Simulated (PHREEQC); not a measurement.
Part of a PHREEQC output (ion-association model, wateq4f.dat) (species under 1e-09 mol/kgw left out):

```
Initial solution 1.

-----------------------------Solution composition------------------------------

	Elements           Molality       Moles

	N(5)              6.800e-02   6.800e-02
	Pb                3.400e-02   3.400e-02

----------------------------Description of solution----------------------------

                                       pH  =   4.650      Charge balance
                                       pe  =   4.000
                        Activity of water  =   0.998
                 Ionic strength (mol/kgw)  =   8.503e-02
                       Mass of water (kg)  =   1.000e+00
                 Total alkalinity (eq/kg)  =  -4.782e-14
                       Temperature (°C)  =  25.00
                  Electrical balance (eq)  =  -2.248e-12
 Percent error, 100*(Cat-|An|)/(Cat+|An|)  =  -0.00
                               Iterations  =   6
                                  Total H  = 1.110125e+02
                                  Total O  = 5.571024e+01

----------------------------Distribution of species----------------------------

                                               Log       Log       Log    mole V
   Species          Molality    Activity  Molality  Activity     Gamma  cm³/mol

   H+              2.691e-05   2.239e-05    -4.570    -4.650    -0.080      0.00
   H2O             5.551e+01   9.984e-01     1.744    -0.001     0.000     18.07
N(5)          6.800e-02
   NO3-            5.951e-02   4.561e-02    -1.225    -1.341    -0.116     (0)
   PbNO3+          8.486e-03   6.708e-03    -2.071    -2.173    -0.102     (0)
Pb            3.400e-02
   Pb+2            2.547e-02   9.942e-03    -1.594    -2.003    -0.409     (0)
   PbNO3+          8.486e-03   6.708e-03    -2.071    -2.173    -0.102     (0)
   Pb2OH+3         1.598e-05   1.924e-06    -4.797    -5.716    -0.919     (0)
   PbOH+           1.094e-05   8.644e-06    -4.961    -5.063    -0.102     (0)

------------------------------Saturation indices-------------------------------

  Phase               SI** log IAP   log K(298 K,   1 atm)

  H2(g)           -17.30    -20.45   -3.15  H2
  H2O(g)           -1.51     -0.00    1.51  H2O
  Litharge         -5.42      7.30   12.72  PbO
  Massicot         -5.61      7.30   12.91  PbO
  Minium          -34.50     39.19   73.69  Pb3O4
  O2(g)           -48.59    -51.48   -2.89  O2
  Pb(OH)2          -0.85      7.30    8.15  Pb(OH)2
  Pb2O(OH)2       -11.61     14.59   26.20  PbO:Pb(OH)2
  Pb2O3           -29.15     31.89   61.04  Pb2O3
  PbMetal         -14.27    -10.00    4.27  Pb
  PbO:0.3H2O       -5.68      7.30   12.98  PbO:0.33H2O
  Plattnerite     -24.70     24.60   49.30  PbO2

**For a gas, SI = log10(fugacity). Fugacity = pressure * phi / 1 atm.
  For ideal gases, phi = 1.
```

Q: What share of the Pb does its main species hold, and what mean charge does dissolved Pb carry?

A: Pb+2 holds 75 % of the Pb; over all its species the charge per Pb is 1.75.

Precipitation was switched off in this run. Rows of some solids may be left out of the saturation table. The pe isn't typed and stays at its default of 4, so the indices of metals, sulfur and redox gases mean little.
